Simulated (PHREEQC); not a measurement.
PHREEQC input (ion-association model, phreeqc.dat):

```
SOLUTION 1
  temp 32
  units mol/kgw
  pH 7 charge
  S(6) 0.0011
  Na 0.0191
  C(4) 0.009
  Cl 0.00049
  K 0.00049
END
```

Output:

```
Initial solution 1.

-----------------------------Solution composition------------------------------

	Elements           Molality       Moles

	C(4)              9.000e-03   9.000e-03
	Cl                4.900e-04   4.900e-04
	K                 4.900e-04   4.900e-04
	Na                1.910e-02   1.910e-02
	S(6)              1.100e-03   1.100e-03

----------------------------Description of solution----------------------------

                                       pH  =  10.574      Charge balance
                                       pe  =   4.000
    Specific Conductance (µS/cm,  32°C)  = 2198
                        Density (g/cm³)  =   0.99612
                               Volume (L)  =   1.00503
                        Activity of water  =   1.000
                 Ionic strength (mol/kgw)  =   2.479e-02
                       Mass of water (kg)  =   1.000e+00
                 Total alkalinity (eq/kg)  =   1.690e-02
                       Total CO2 (mol/kg)  =   9.000e-03
                       Temperature (°C)  =  32.00
                  Electrical balance (eq)  =  -1.072e-13
 Percent error, 100*(Cat-|An|)/(Cat+|An|)  =  -0.00
                               Iterations  =   9
                                  Total H  = 1.110150e+02
                                  Total O  = 5.553836e+01

----------------------------Distribution of species----------------------------

                                               Log       Log       Log    mole V
   Species          Molality    Activity  Molality  Activity     Gamma  cm³/mol

   OH-             7.450e-04   6.359e-04    -3.128    -3.197    -0.069     -3.75
   H+              3.026e-11   2.664e-11   -10.519   -10.574    -0.055      0.00
   H2O             5.551e+01   9.995e-01     1.744    -0.000     0.000     18.11
C(4)          9.000e-03
   CO3-2           5.687e-03   3.169e-03    -2.245    -2.499    -0.254     -4.41
   HCO3-           1.832e-03   1.583e-03    -2.737    -2.801    -0.063     25.29
   NaCO3-          1.468e-03   1.260e-03    -2.833    -2.900    -0.066     -0.27
   NaHCO3          1.288e-05   1.295e-05    -4.890    -4.888     0.002      1.80
   CO2             8.769e-08   8.820e-08    -7.057    -7.055     0.002     34.77
   (CO2)2          1.772e-16   1.783e-16   -15.751   -15.749     0.002     69.54
Cl            4.900e-04
   Cl-             4.900e-04   4.190e-04    -3.310    -3.378    -0.068     18.35
H(0)          9.333e-33
   H2              4.666e-33   4.693e-33   -32.331   -32.329     0.002     28.60
K             4.900e-04
   K+              4.878e-04   4.167e-04    -3.312    -3.380    -0.068      9.32
   KSO4-           2.197e-06   1.898e-06    -5.658    -5.722    -0.063     34.37
Na            1.910e-02
   Na+             1.757e-02   1.512e-02    -1.755    -1.820    -0.065     -0.97
   NaCO3-          1.468e-03   1.260e-03    -2.833    -2.900    -0.066     -0.27
   NaSO4-          5.272e-05   4.554e-05    -4.278    -4.342    -0.063     14.59
   NaHCO3          1.288e-05   1.295e-05    -4.890    -4.888     0.002      1.80
   NaOH            9.561e-16   9.616e-16   -15.019   -15.017     0.002     (0)
O(0)          6.060e-26
   O2              3.030e-26   3.047e-26   -25.519   -25.516     0.002     30.91
S(6)          1.100e-03
   SO4-2           1.045e-03   5.754e-04    -2.981    -3.240    -0.259     15.75
   NaSO4-          5.272e-05   4.554e-05    -4.278    -4.342    -0.063     14.59
   KSO4-           2.197e-06   1.898e-06    -5.658    -5.722    -0.063     34.37
   HSO4-           2.032e-12   1.744e-12   -11.692   -11.759    -0.066     40.80

------------------------------Saturation indices-------------------------------

  Phase               SI** log IAP   log K(305 K,   1 atm)

  CO2(g)           -5.51     -7.05   -1.55  CO2
  H2(g)           -29.21    -32.33   -3.12  H2
  H2O(g)           -1.33     -0.00    1.33  H2O
  Halite           -6.77     -5.20    1.58  NaCl
  O2(g)           -22.58    -25.52   -2.94  O2
  Sylvite          -7.69     -6.76    0.93  KCl

**For a gas, SI = log10(fugacity). Fugacity = pressure * phi / 1 atm.
  For ideal gases, phi = 1.
```

Precipitation was switched off in this run. Rows of some solids may be left out of the saturation table. The pe isn't typed and stays at its default of 4, so the indices of metals, sulfur and redox gases mean little. Solids whose constants lack an enthalpy keep their 25 °C log K in the table.
